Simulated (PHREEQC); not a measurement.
Part of a PHREEQC output (ion-association model, wateq4f.dat) (species under 1e-09 mol/kgw left out):

```
Initial solution 1.

-----------------------------Solution composition------------------------------

	Elements           Molality       Moles

	Cl                1.100e-01   1.100e-01
	Fe(3)             4.800e-03   4.800e-03
	Li                8.000e-05   8.000e-05
	S(6)              7.240e-03   7.240e-03

----------------------------Description of solution----------------------------

                                       pH  =   1.065      Charge balance
                                       pe  =   4.000
                        Activity of water  =   0.996
                 Ionic strength (mol/kgw)  =   1.220e-01
                       Mass of water (kg)  =   1.000e+00
                 Total alkalinity (eq/kg)  =  -1.196e-01
                       Temperature (°C)  =  20.00
                  Electrical balance (eq)  =   1.277e-11
 Percent error, 100*(Cat-|An|)/(Cat+|An|)  =   0.00
                               Iterations  =  17
                                  Total H  = 1.111225e+02
                                  Total O  = 5.553521e+01

----------------------------Distribution of species----------------------------

                                               Log       Log       Log    mole V
   Species          Molality    Activity  Molality  Activity     Gamma  cm³/mol

   H+              1.052e-01   8.613e-02    -0.978    -1.065    -0.087      0.00
   H2O             5.551e+01   9.962e-01     1.744    -0.002     0.000     18.05
Cl            1.100e-01
   Cl-             1.082e-01   8.124e-02    -0.966    -1.090    -0.124     (0)
   FeCl+2          1.316e-03   4.675e-04    -2.881    -3.330    -0.449     (0)
   FeCl2+          2.582e-04   1.993e-04    -3.588    -3.700    -0.112     (0)
   FeCl3           1.574e-06   1.619e-06    -5.803    -5.791     0.012     (0)
Fe(3)         4.800e-03
   Fe+3            1.359e-03   2.239e-04    -2.867    -3.650    -0.783     (0)
   FeCl+2          1.316e-03   4.675e-04    -2.881    -3.330    -0.449     (0)
   FeSO4+          1.209e-03   9.333e-04    -2.918    -3.030    -0.112     (0)
   FeHSO4+2        6.097e-04   2.165e-04    -3.215    -3.665    -0.450     (0)
   FeCl2+          2.582e-04   1.993e-04    -3.588    -3.700    -0.112     (0)
   FeOH+2          3.489e-05   1.239e-05    -4.457    -4.907    -0.449     (0)
   Fe(SO4)2-       1.103e-05   8.517e-06    -4.957    -5.070    -0.112     (0)
   FeCl3           1.574e-06   1.619e-06    -5.803    -5.791     0.012     (0)
   Fe2(OH)2+4      3.209e-07   5.101e-09    -6.494    -8.292    -1.799     (0)
   Fe(OH)2+        5.033e-08   3.914e-08    -7.298    -7.407    -0.109     (0)
Li            8.000e-05
   Li+             7.985e-05   6.274e-05    -4.098    -4.202    -0.105     (0)
   LiSO4-          1.509e-07   1.165e-07    -6.821    -6.934    -0.112     (0)
S(6)          7.240e-03
   HSO4-           4.188e-03   3.202e-03    -2.378    -2.495    -0.117     (0)
   SO4-2           1.211e-03   4.255e-04    -2.917    -3.371    -0.454     (0)
   FeSO4+          1.209e-03   9.333e-04    -2.918    -3.030    -0.112     (0)
   FeHSO4+2        6.097e-04   2.165e-04    -3.215    -3.665    -0.450     (0)
   Fe(SO4)2-       1.103e-05   8.517e-06    -4.957    -5.070    -0.112     (0)
   LiSO4-          1.509e-07   1.165e-07    -6.821    -6.934    -0.112     (0)

------------------------------Saturation indices-------------------------------

  Phase               SI** log IAP   log K(293 K,   1 atm)

  Fe(OH)2.7Cl.3     1.93     -1.11   -3.04  Fe(OH)2.7Cl0.3
  Fe(OH)3(a)       -5.35     -0.46    4.89  Fe(OH)3
  Goethite          0.36     -0.46   -0.82  FeOOH
  H2(g)           -10.13    -13.26   -3.13  H2
  H2O(g)           -1.64     -0.00    1.64  H2O
  Hematite          2.71     -0.92   -3.62  Fe2O3
  JarositeH        -7.68    -12.38   -4.70  (H3O)Fe3(SO4)2(OH)6
  Maghemite        -7.30     -0.92    6.39  Fe2O3
  O2(g)           -64.65    -67.51   -2.85  O2

**For a gas, SI = log10(fugacity). Fugacity = pressure * phi / 1 atm.
  For ideal gases, phi = 1.
```

### Question
What share of the Fe does its main species hold, and what mean charge does dissolved Fe carry?

### Answer
Fe+3 holds 28 % of the Fe; over all its species the charge per Fe is 1.97.

No solid was allowed to form. The solution is supersaturated, for example in Hematite (slow to form), Goethite (slow to form), so a real one may precipitate; this is no full list. Rows of some solids may be left out of the saturation table. The pe isn't typed and stays at its default of 4, so the indices of metals, sulfur and redox gases mean little.
